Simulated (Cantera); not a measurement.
Input (Python, Cantera) and output of one run.

```python
import numpy as np
import cantera as ct

gas_names = """
    H H2O
""".split()
cond_names = """
    CsOH(a) CsOH(b) CsOH(c) CsOH(L) Cs(cr) Cs(L)
""".split()


def load(file, names, dense=False):
    # The tables refer to 1 bar. Condensed volumes are neglected.
    table = {s.name: s for s in ct.Species.list_from_file(file)}
    out = []
    for n in names:
        d = dict(table[n].input_data)
        d["thermo"] = dict(d["thermo"], **{"reference-pressure": 1e5})
        if dense:
            d["equation-of-state"] = {"model": "constant-volume", "density": "1e6 g/cm^3"}
        out.append(ct.Species.from_dict(d))
    return out


species = {s.name: s for s in load("nasa_gas.yaml", gas_names) + load("nasa_condensed.yaml", cond_names)}
# Each term lists the table entries of one substance; the one whose range holds T is used.
reactions = {
    'CsOH + H(g) = H2O(g) + Cs':
        [(-1, ['CsOH(a)', 'CsOH(b)', 'CsOH(c)', 'CsOH(L)']), (-1, ['H']), (1, ['H2O']), (1, ['Cs(cr)', 'Cs(L)'])],
}


def pick(names, T):
    return next(species[n] for n in names if species[n].thermo.min_temp <= T <= species[n].thermo.max_temp)


results = []
for label, terms in reactions.items():
    print(label)
    print("     T/K   dH/kJ  dS/(J/K)   dG/kJ   log10 K")
    for T in [300, 825, 875, 925, 975, 1025, 1075, 1125, 1175, 1225, 1275, 1325]:
        used = [(nu, pick(names, T)) for nu, names in terms]
        dH = sum(nu * s.thermo.h(T) for nu, s in used) / 1e6
        dS = sum(nu * s.thermo.s(T) for nu, s in used) / 1e3
        dG = dH - T * dS / 1e3
        logK = -dG * 1e6 / (ct.gas_constant * T * np.log(10))
        results.append((label, T, dH, dS, dG, logK, [s.name for _, s in used]))
        print(f"{T:8g} {dH:8.1f} {dS:8.1f} {dG:8.1f} {logK:8.2f}")
```

Result:

```
CsOH + H(g) = H2O(g) + Cs
     T/K   dH/kJ  dS/(J/K)   dG/kJ   log10 K
     300    -43.1     60.5    -61.3    10.67
     825    -70.6     11.2    -79.9     5.06
     875    -72.3      9.3    -80.4     4.80
     925    -74.0      7.4    -80.8     4.56
     975    -75.6      5.7    -81.1     4.35
    1025    -77.1      4.2    -81.4     4.15
    1075    -78.6      2.7    -81.6     3.96
    1125    -80.0      1.4    -81.7     3.79
    1175    -81.4      0.3    -81.7     3.63
    1225    -82.7     -0.8    -81.7     3.48
    1275    -83.9     -1.8    -81.6     3.34
    1325    -85.0     -2.7    -81.5     3.21
```

Cantera with NASA thermochemical tables; ideal gases at 1 bar, condensed phases pure. Condensed species are held in their standard states even where they would react or evaporate.
